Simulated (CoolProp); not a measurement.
Computed with CoolProp (reference Helmholtz-energy equation of state, Akasaka 2012).

Q: Give the vapour pressure (MPa), enthalpy of vaporisation (kJ/kg), liquid cp (kJ/(kg K)), vapour Z of saturated CF3OCH3 (HFE-143m) at 16.05 °C.

A: 
```
T (°C)  p (MPa)  enthalpy of vaporisation (kJ/kg)  liquid cp (kJ/(kg K))  vapour Z
------  -------  --------------------------------  ---------------------  --------
16.05     0.438                               185                   1.44     0.870
```
